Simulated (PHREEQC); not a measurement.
Predominance of Mn at 25 °C: total Mn 0.001 mol/kgw, Br 0.0029, in an inert sodium salt; pH is set by adding NaOH or an inert acid, and the ionic strength runs from 0.024 to 0.16 mol/kgw over the map. No CO2 enters from the air. The second axis is pe, inside the stability field of water, with full redox equilibrium. The run lets Pyrochroite, Pyrolusite, Manganite, Hausmannite, Bixbyite precipitate or redissolve, and no other solid.  Each point names the form that holds most of the Mn.

All values are PHREEQC results (ion-association model, wateq4f.dat), not measurements.

Problem. At pe = 12, how does the predominant form change with pH (grid from 1 to 8, step 1)?

Solution. Mn+2 at pH 1 to 5; Pyrolusite (solid) at pH 6 to 8.

Problem. At pe = -6, how does the predominant form change with pH (grid from 8 to 13, step 1)?

Solution. Mn+2 at pH 8 to 9; Pyrochroite (solid) at pH 10 to 13.

Phases and species missing from the database can't appear, and slow reactions may keep a real system off this map.  Bromine and chlorine redox is not in the database.
